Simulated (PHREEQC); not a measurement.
PHREEQC input (ion-association model, wateq4f.dat):

```
SOLUTION 1
  temp 20
  units mol/kgw
  pH 7 charge
  Cl 0.48
  Ba 0.15
  Na 0.1864
END
```

Output (species under 1e-12 mol/kgw left out):

```
Initial solution 1.

-----------------------------Solution composition------------------------------

	Elements           Molality       Moles

	Ba                1.500e-01   1.500e-01
	Cl                4.800e-01   4.800e-01
	Na                1.864e-01   1.864e-01

----------------------------Description of solution----------------------------

                                       pH  =  11.714      Charge balance
                                       pe  =   4.000
                        Activity of water  =   0.986
                 Ionic strength (mol/kgw)  =   6.349e-01
                       Mass of water (kg)  =   1.000e+00
                 Total alkalinity (eq/kg)  =   6.400e-03
                       Temperature (°C)  =  20.00
                  Electrical balance (eq)  =  -8.250e-14
 Percent error, 100*(Cat-|An|)/(Cat+|An|)  =  -0.00
                               Iterations  =   7
                                  Total H  = 1.110188e+02
                                  Total O  = 5.551262e+01

----------------------------Distribution of species----------------------------

                                               Log       Log       Log    mole V
   Species          Molality    Activity  Molality  Activity     Gamma  cm³/mol

   OH-             5.628e-03   3.466e-03    -2.250    -2.460    -0.211     (0)
   H+              2.548e-12   1.931e-12   -11.594   -11.714    -0.120      0.00
   H2O             5.551e+01   9.860e-01     1.744    -0.006     0.000     18.05
Ba            1.500e-01
   Ba+2            1.492e-01   2.983e-02    -0.826    -1.525    -0.699     (0)
   BaOH+           7.718e-04   5.161e-04    -3.113    -3.287    -0.175     (0)
Cl            4.800e-01
   Cl-             4.800e-01   3.021e-01    -0.319    -0.520    -0.201     (0)
Na            1.864e-01
   Na+             1.864e-01   1.321e-01    -0.730    -0.879    -0.149     (0)

------------------------------Saturation indices-------------------------------

  Phase               SI** log IAP   log K(293 K,   1 atm)

  H2(g)           -31.43    -34.56   -3.13  H2
  H2O(g)           -1.65     -0.01    1.64  H2O
  Halite           -2.97     -1.40    1.57  NaCl
  O2(g)           -22.07    -24.92   -2.85  O2

**For a gas, SI = log10(fugacity). Fugacity = pressure * phi / 1 atm.
  For ideal gases, phi = 1.
```

Precipitation was switched off in this run. Complexes and solids missing from the database can't appear. Rows of some solids may be left out of the saturation table. The pe isn't typed and stays at its default of 4, so the indices of metals, sulfur and redox gases mean little.
